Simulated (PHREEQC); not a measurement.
Part of a PHREEQC output (ion-association model, wateq4f.dat) (species under 1e-09 mol/kgw left out):

```
Initial solution 1.

-----------------------------Solution composition------------------------------

	Elements           Molality       Moles

	Cl                8.580e-03   8.580e-03
	Ni                2.900e-04   2.900e-04

----------------------------Description of solution----------------------------

                                       pH  =   2.134      Charge balance
                                       pe  =   4.000
                        Activity of water  =   1.000
                 Ionic strength (mol/kgw)  =   8.861e-03
                       Mass of water (kg)  =   1.000e+00
                 Total alkalinity (eq/kg)  =  -8.000e-03
                       Temperature (°C)  =  20.00
                  Electrical balance (eq)  =   2.594e-16
 Percent error, 100*(Cat-|An|)/(Cat+|An|)  =   0.00
                               Iterations  =  10
                                  Total H  = 1.110204e+02
                                  Total O  = 5.550622e+01

----------------------------Distribution of species----------------------------

                                               Log       Log       Log    mole V
   Species          Molality    Activity  Molality  Activity     Gamma  cm³/mol

   H+              8.000e-03   7.342e-03    -2.097    -2.134    -0.037      0.00
   H2O             5.551e+01   9.997e-01     1.744    -0.000     0.000     18.05
Cl            8.580e-03
   Cl-             8.576e-03   7.770e-03    -2.067    -2.110    -0.043     (0)
   NiCl+           4.167e-06   3.782e-06    -5.380    -5.422    -0.042     (0)
   NiCl2           1.065e-07   1.067e-07    -6.973    -6.972     0.001     (0)
Ni            2.900e-04
   Ni+2            2.857e-04   1.938e-04    -3.544    -3.713    -0.169     (0)
   NiCl+           4.167e-06   3.782e-06    -5.380    -5.422    -0.042     (0)
   NiCl2           1.065e-07   1.067e-07    -6.973    -6.972     0.001     (0)

------------------------------Saturation indices-------------------------------

  Phase               SI** log IAP   log K(293 K,   1 atm)

  Bunsenite       -12.19      0.56   12.75  NiO
  H2(g)           -12.27    -15.40   -3.13  H2
  H2O(g)           -1.64     -0.00    1.64  H2O
  Ni(OH)2          -9.86      0.56   10.42  Ni(OH)2
  O2(g)           -60.37    -63.23   -2.85  O2

**For a gas, SI = log10(fugacity). Fugacity = pressure * phi / 1 atm.
  For ideal gases, phi = 1.
```

Q: What share of the Ni does its main species hold, and what mean charge does dissolved Ni carry?

A: Ni+2 holds 99 % of the Ni; over all its species the charge per Ni is 1.98.

This is a speciation only: nothing precipitates in the calculation. Rows of some solids may be left out of the saturation table. The pe isn't typed and stays at its default of 4, so the indices of metals, sulfur and redox gases mean little.
